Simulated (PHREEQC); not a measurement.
Part of a PHREEQC output (ion-association model, wateq4f.dat) (species under 1e-09 mol/kgw left out):

```
Initial solution 1.

-----------------------------Solution composition------------------------------

	Elements           Molality       Moles

	Cl                1.900e-03   1.900e-03
	Fe(2)             1.700e-03   1.700e-03
	Mg                2.300e-03   2.300e-03
	S(6)              4.000e-03   4.000e-03

----------------------------Description of solution----------------------------

                                       pH  =   2.834      Charge balance
                                       pe  =   4.000
                        Activity of water  =   1.000
                 Ionic strength (mol/kgw)  =   1.444e-02
                       Mass of water (kg)  =   1.000e+00
                 Total alkalinity (eq/kg)  =  -1.900e-03
                       Temperature (°C)  =  20.00
                  Electrical balance (eq)  =   6.715e-14
 Percent error, 100*(Cat-|An|)/(Cat+|An|)  =   0.00
                               Iterations  =   6
                                  Total H  = 1.110143e+02
                                  Total O  = 5.552222e+01

----------------------------Distribution of species----------------------------

                                               Log       Log       Log    mole V
   Species          Molality    Activity  Molality  Activity     Gamma  cm³/mol

   H+              1.626e-03   1.467e-03    -2.789    -2.834    -0.045      0.00
   H2O             5.551e+01   9.998e-01     1.744    -0.000     0.000     18.05
Cl            1.900e-03
   Cl-             1.898e-03   1.679e-03    -2.722    -2.775    -0.053     (0)
   FeCl+           2.353e-06   2.094e-06    -5.628    -5.679    -0.051     (0)
Fe(2)         1.700e-03
   Fe+2            1.421e-03   9.034e-04    -2.847    -3.044    -0.197     (0)
   FeSO4           2.739e-04   2.748e-04    -3.562    -3.561     0.001     (0)
   FeHSO4+         2.945e-06   2.613e-06    -5.531    -5.583    -0.052     (0)
   FeCl+           2.353e-06   2.094e-06    -5.628    -5.679    -0.051     (0)
Mg            2.300e-03
   Mg+2            1.848e-03   1.174e-03    -2.733    -2.930    -0.197     (0)
   MgSO4           4.518e-04   4.533e-04    -3.345    -3.344     0.001     (0)
S(6)          4.000e-03
   SO4-2           3.000e-03   1.877e-03    -2.523    -2.726    -0.204     (0)
   MgSO4           4.518e-04   4.533e-04    -3.345    -3.344     0.001     (0)
   FeSO4           2.739e-04   2.748e-04    -3.562    -3.561     0.001     (0)
   HSO4-           2.709e-04   2.405e-04    -3.567    -3.619    -0.052     (0)
   FeHSO4+         2.945e-06   2.613e-06    -5.531    -5.583    -0.052     (0)

------------------------------Saturation indices-------------------------------

  Phase               SI** log IAP   log K(293 K,   1 atm)

  Brucite         -14.44      2.74   17.18  Mg(OH)2
  Epsomite         -3.48     -5.66   -2.18  MgSO4:7H2O
  H2(g)           -13.67    -16.80   -3.13  H2
  H2O(g)           -1.64     -0.00    1.64  H2O
  Melanterite      -3.50     -5.77   -2.27  FeSO4:7H2O
  O2(g)           -57.58    -60.43   -2.85  O2

**For a gas, SI = log10(fugacity). Fugacity = pressure * phi / 1 atm.
  For ideal gases, phi = 1.
```

Question: What share of the Fe does its main species hold, and what mean charge does dissolved Fe carry?

Answer: Fe+2 holds 84 % of the Fe; over all its species the charge per Fe is 1.67.

No solid was allowed to form. Rows of some solids may be left out of the saturation table. The pe isn't typed and stays at its default of 4, so the indices of metals, sulfur and redox gases mean little.
